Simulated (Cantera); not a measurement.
Input (Python, Cantera) and output of one run.

```python
import numpy as np
import cantera as ct

gas_names = """
    AL ALCL ALCL2 ALCL3 ALH ALN ALO ALOCL ALOH ALO2 ALO2H AL2 AL2CL6 AL2O AL2O2 CL CLO CL2 H HALO HCL
    HNO HNO2 HNO3 HOCL HO2 H2 H2O H2O2 N NH NH2 NH3 NH2OH NO NO2 NO3 N2 N2H2 N2H4 N2O O OH O2 O3
""".split()
cond_names = """
    AL(cr) AL(L) ALCL3(s) ALCL3(L) ALN(s) AL2O3(a) AL2O3(L) H2O(s) H2O(L) NH4CL(a) NH4CL(b)
""".split()


def load(file, names, dense=False):
    # The tables refer to 1 bar. Condensed volumes are neglected.
    table = {s.name: s for s in ct.Species.list_from_file(file)}
    out = []
    for n in names:
        d = dict(table[n].input_data)
        d["thermo"] = dict(d["thermo"], **{"reference-pressure": 1e5})
        if dense:
            d["equation-of-state"] = {"model": "constant-volume", "density": "1e6 g/cm^3"}
        out.append(ct.Species.from_dict(d))
    return out


gas = ct.Solution(thermo="ideal-gas", species=load("nasa_gas.yaml", gas_names))
cond = {s.name: ct.Solution(thermo="fixed-stoichiometry", species=[s], name=s.name)
        for s in load("nasa_condensed.yaml", cond_names, dense=True)}
atoms = {
    'AlCl3': {'AL': 1, 'CL': 3},
    'H2O': {'H': 2, 'O': 1},
    'N2': {'N': 2},
    'NH3': {'N': 1, 'H': 3},
}
top_T = {'ALN(s)': 2750}  # K; cautious upper limits of use, not melting points


def equilibrate(T, P, feed):
    n = {}
    for name, mol in feed.items():
        for a, k in atoms[name].items():
            n[a] = n.get(a, 0.0) + k * mol
    gas.TPX = T, P, n
    mass = sum(n.values()) * gas.mean_molecular_weight
    gas.equilibrate("TP")
    valid = [c for c in cond.values() if c.min_temp <= T <= top_T.get(c.name, c.max_temp)]
    mix = ct.Mixture([(gas, mass / gas.mean_molecular_weight)] + [(c, 0.0) for c in valid])
    mix.T, mix.P = T, P
    mix.equilibrate("TP", solver="vcs", rtol=1e-11, max_steps=5000)
    return mix


results = []
feed = {'AlCl3': 1, 'H2O': 0.22, 'N2': 2.2, 'NH3': 440}  # mol
for P in [10, 37, 140, 520, 1900, 7200, 27000, 100000]:
    for T in [1623, 1673, 1723, 1773, 1823, 1873, 1923, 1973, 2023, 2073, 2123, 2173, 2223, 2273]:
        mix = equilibrate(T, P, feed)
        results.append((T, P, feed, dict(zip(mix.species_names, mix.species_moles))))

for T, P, feed, n in results:
    print(f"{T:7g} {P:10.4g}  " + (" + ".join(c for c in cond_names if n.get(c, 0) > 1e-12) or "gas only"))
```

Result:

```
   1623         10  AL2O3(a)
   1673         10  AL2O3(a)
   1723         10  AL2O3(a)
   1773         10  gas only
   1823         10  gas only
   1873         10  gas only
   1923         10  gas only
   1973         10  gas only
   2023         10  gas only
   2073         10  gas only
   2123         10  gas only
   2173         10  gas only
   2223         10  gas only
   2273         10  gas only
   1623         37  AL2O3(a)
   1673         37  AL2O3(a)
   1723         37  AL2O3(a)
   1773         37  AL2O3(a)
   1823         37  gas only
   1873         37  gas only
   1923         37  gas only
   1973         37  gas only
   2023         37  gas only
   2073         37  gas only
   2123         37  gas only
   2173         37  gas only
   2223         37  gas only
   2273         37  gas only
   1623        140  AL2O3(a)
   1673        140  AL2O3(a)
   1723        140  AL2O3(a)
   1773        140  AL2O3(a)
   1823        140  AL2O3(a)
   1873        140  gas only
   1923        140  gas only
   1973        140  gas only
   2023        140  gas only
   2073        140  gas only
   2123        140  gas only
   2173        140  gas only
   2223        140  gas only
   2273        140  gas only
   1623        520  AL2O3(a)
   1673        520  AL2O3(a)
   1723        520  AL2O3(a)
   1773        520  AL2O3(a)
   1823        520  AL2O3(a)
   1873        520  gas only
   1923        520  gas only
   1973        520  gas only
   2023        520  gas only
   2073        520  gas only
   2123        520  gas only
   2173        520  gas only
   2223        520  gas only
   2273        520  gas only
   1623       1900  AL2O3(a)
   1673       1900  AL2O3(a)
   1723       1900  AL2O3(a)
   1773       1900  AL2O3(a)
   1823       1900  AL2O3(a)
   1873       1900  AL2O3(a)
   1923       1900  gas only
   1973       1900  gas only
   2023       1900  gas only
   2073       1900  gas only
   2123       1900  gas only
   2173       1900  gas only
   2223       1900  gas only
   2273       1900  gas only
   1623       7200  ALN(s) + AL2O3(a)
   1673       7200  ALN(s) + AL2O3(a)
   1723       7200  AL2O3(a)
   1773       7200  AL2O3(a)
   1823       7200  AL2O3(a)
   1873       7200  AL2O3(a)
   1923       7200  AL2O3(a)
   1973       7200  gas only
   2023       7200  gas only
   2073       7200  gas only
   2123       7200  gas only
   2173       7200  gas only
   2223       7200  gas only
   2273       7200  gas only
   1623    2.7e+04  ALN(s) + AL2O3(a)
   1673    2.7e+04  ALN(s) + AL2O3(a)
   1723    2.7e+04  ALN(s) + AL2O3(a)
   1773    2.7e+04  AL2O3(a)
   1823    2.7e+04  AL2O3(a)
   1873    2.7e+04  AL2O3(a)
   1923    2.7e+04  AL2O3(a)
   1973    2.7e+04  AL2O3(a)
   2023    2.7e+04  gas only
   2073    2.7e+04  gas only
   2123    2.7e+04  gas only
   2173    2.7e+04  gas only
   2223    2.7e+04  gas only
   2273    2.7e+04  gas only
   1623      1e+05  ALN(s) + AL2O3(a)
   1673      1e+05  ALN(s) + AL2O3(a)
   1723      1e+05  ALN(s) + AL2O3(a)
   1773      1e+05  ALN(s) + AL2O3(a)
   1823      1e+05  ALN(s) + AL2O3(a)
   1873      1e+05  ALN(s) + AL2O3(a)
   1923      1e+05  AL2O3(a)
   1973      1e+05  AL2O3(a)
   2023      1e+05  AL2O3(a)
   2073      1e+05  gas only
   2123      1e+05  gas only
   2173      1e+05  gas only
   2223      1e+05  gas only
   2273      1e+05  gas only
```

Equilibrium computed with Cantera from the NASA thermochemical tables; the gas is ideal and each condensed phase is pure. Mutual solubility and eutectic melting of coexisting phases are not modelled. The tables' values for AlCl2 are old estimates. Condensed phases not in the tables: aluminium oxynitride. Gases not in the tables: Al(OH)3.
